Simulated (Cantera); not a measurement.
Cantera run, input and output.

```python
import numpy as np
import cantera as ct

gas = ct.Solution("gri30.yaml")
gas.TPX = 1498, 2000000, {'C2H4': 1, 'O2': 2.73, 'N2': 10.3}
reactor = ct.IdealGasConstPressureReactor(gas, energy="on", clone=False)
net = ct.ReactorNet([reactor])
net.rtol, net.atol = 1e-08, 1e-16
show = ['C2H4', 'O2', 'CH2CO', 'C2H2', 'CH2', 'NO']
times = np.geomspace(5e-06, 1, 12)

steps = ct.SolutionArray(gas, extra=["t"])
rows = []
print(f"{'t/s':>10s}{'T/K':>9s}{'P/Pa':>11s}" + "".join(f"{s:>11s}" for s in show))
for t in times:
    while net.time < t:
        t_next = net.step()
        steps.append(gas.state, t=t_next)
    rows.append([np.interp(t, steps.t, y) for y in (steps.T, steps.P, *steps(*show).X.T)])
    print(f"{t:10.3e}{rows[-1][0]:9.1f}{rows[-1][1]:11.4g}" + "".join(f"{x:11.3e}" for x in rows[-1][2:]))
rate = np.gradient(steps.T, steps.t)
print("integrator steps:", len(steps.t))
if steps.T.max() > steps.T[0] + 200:
    print(f"time of steepest temperature rise: {steps.t[rate.argmax()]:.4e} s")
gas.TPX = 1498, 2000000, {'C2H4': 1, 'O2': 2.73, 'N2': 10.3}
gas.equilibrate("HP")
print(f"equilibrium (HP): T = {gas.T:.1f} K  " + "  ".join(f"{s} {gas[s].X[0]:.3e}" for s in show))
```

Output:

```
       t/s      T/K       P/Pa       C2H4         O2      CH2CO       C2H2        CH2         NO
 5.000e-06   2621.6      2e+06  6.310e-08  3.931e-02  5.565e-05  4.062e-06  5.860e-06  4.798e-05
 1.517e-05   3088.5      2e+06  4.206e-20  1.369e-02  1.064e-14  1.239e-15  1.200e-12  2.688e-03
 4.600e-05   3077.3      2e+06  4.814e-20  1.209e-02  1.128e-14  1.342e-15  1.204e-12  7.692e-03
 1.395e-04   3069.3      2e+06  5.278e-20  1.108e-02  1.173e-14  1.415e-15  1.203e-12  1.097e-02
 4.233e-04   3068.8      2e+06  5.308e-20  1.102e-02  1.175e-14  1.420e-15  1.203e-12  1.117e-02
 1.284e-03   3068.8      2e+06  5.308e-20  1.102e-02  1.175e-14  1.420e-15  1.203e-12  1.117e-02
 3.894e-03   3068.8      2e+06  5.308e-20  1.102e-02  1.175e-14  1.420e-15  1.203e-12  1.117e-02
 1.181e-02   3068.8      2e+06  5.308e-20  1.102e-02  1.175e-14  1.420e-15  1.203e-12  1.117e-02
 3.583e-02   3068.8      2e+06  5.308e-20  1.102e-02  1.175e-14  1.420e-15  1.203e-12  1.117e-02
 1.087e-01   3068.8      2e+06  5.308e-20  1.102e-02  1.175e-14  1.420e-15  1.203e-12  1.117e-02
 3.297e-01   3068.8      2e+06  5.308e-20  1.102e-02  1.175e-14  1.420e-15  1.203e-12  1.117e-02
 1.000e+00   3068.8      2e+06  5.308e-20  1.102e-02  1.175e-14  1.420e-15  1.203e-12  1.117e-02
integrator steps: 1702
time of steepest temperature rise: 4.8381e-06 s
equilibrium (HP): T = 3068.8 K  C2H4 5.702e-20  O2 1.102e-02  CH2CO 1.263e-14  C2H2 1.494e-15  CH2 1.293e-12  NO 1.117e-02
```

Computed with Cantera and GRI-Mech 3.0 (53 species, 325 reactions). GRI-Mech 3.0 was tuned for natural gas; its chemistry of ethylene as a main component is partial and can be far from experiment. The pressure lies above the range GRI-Mech 3.0 was tuned for (to about 10 atm). Above 3000 K some thermodynamic fits are extrapolated.
